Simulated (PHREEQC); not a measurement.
Part of a PHREEQC output (ion-association model, phreeqc.dat) (species under 1e-09 mol/kgw left out):

```
Initial solution 1.

-----------------------------Solution composition------------------------------

	Elements           Molality       Moles

	Cl                7.000e-03   7.000e-03
	Fe(2)             3.500e-03   3.500e-03
	Na                3.700e-03   3.700e-03
	S(-2)             2.600e-02   2.600e-02

----------------------------Description of solution----------------------------

                                       pH  =   3.910      Charge balance
                                       pe  =   4.000
    Specific Conductance (µS/cm,  62°C)  = 1702
                        Density (g/cm³)  =   0.98265
                               Volume (L)  =   1.01910
                        Activity of water  =   0.999
                 Ionic strength (mol/kgw)  =   8.651e-03
                       Mass of water (kg)  =   1.000e+00
                 Total alkalinity (eq/kg)  =   3.700e-03
                       Temperature (°C)  =  62.00
                  Electrical balance (eq)  =   5.024e-16
 Percent error, 100*(Cat-|An|)/(Cat+|An|)  =   0.00
                               Iterations  =  14
                                  Total H  = 1.110607e+02
                                  Total O  = 5.550622e+01

----------------------------Distribution of species----------------------------

                                               Log       Log       Log    mole V
   Species          Molality    Activity  Molality  Activity     Gamma  cm³/mol

   H+              1.349e-04   1.231e-04    -3.870    -3.910    -0.040      0.00
   H2O             5.551e+01   9.994e-01     1.744    -0.000     0.000     18.34
Cl            7.000e-03
   Cl-             6.990e-03   6.292e-03    -2.156    -2.201    -0.046     18.09
   FeCl+           1.039e-05   9.365e-06    -4.983    -5.028    -0.045     (0)
Fe(2)         3.500e-03
   Fe(HS)2         1.878e-03   1.882e-03    -2.726    -2.725     0.001     (0)
   Fe+2            1.602e-03   1.078e-03    -2.795    -2.967    -0.172    -20.51
   FeCl+           1.039e-05   9.365e-06    -4.983    -5.028    -0.045     (0)
   Fe(HS)3-        1.006e-05   9.066e-06    -4.997    -5.043    -0.045     (0)
   FeOH+           3.585e-08   3.238e-08    -7.446    -7.490    -0.044     (0)
Na            3.700e-03
   Na+             3.700e-03   3.339e-03    -2.432    -2.476    -0.045     -0.15
S(-2)         2.600e-02
   H2S             2.217e-02   2.221e-02    -1.654    -1.653     0.001     37.26
   Fe(HS)2         1.878e-03   1.882e-03    -2.726    -2.725     0.001     (0)
   HS-             4.919e-05   4.425e-05    -4.308    -4.354    -0.046     21.15
   Fe(HS)3-        1.006e-05   9.066e-06    -4.997    -5.043    -0.045     (0)

------------------------------Saturation indices-------------------------------

  Phase               SI** log IAP   log K(335 K,   1 atm)

  FeS(ppt)          0.50     -3.41   -3.92  FeS
  H2(g)           -15.97    -19.11   -3.14  H2
  H2O(g)           -0.67     -0.00    0.67  H2O
  H2S(g)           -0.33     -8.26   -7.94  H2S
  Halite           -6.27     -4.68    1.60  NaCl
  Mackinawite       1.24     -3.41   -4.65  FeS
  O2(g)           -40.46    -43.53   -3.07  O2
  Pyrite           21.71      4.14  -17.56  FeS2
  Sulfur           10.05     14.17    4.11  S

**For a gas, SI = log10(fugacity). Fugacity = pressure * phi / 1 atm.
  For ideal gases, phi = 1.
```

Question: What share of the S does its main species hold, and what mean charge does dissolved S carry?

Answer: H2S holds 85 % of the S; over all its species the charge per S is 0.00.

This is a speciation only: nothing precipitates in the calculation. Species that the database lacks are ignored. Constants without temperature data keep their 25 °C values here. Rows of some solids may be left out of the saturation table. The pe isn't typed and stays at its default of 4, so the indices of metals, sulfur and redox gases mean little. Solids whose constants lack an enthalpy keep their 25 °C log K in the table.
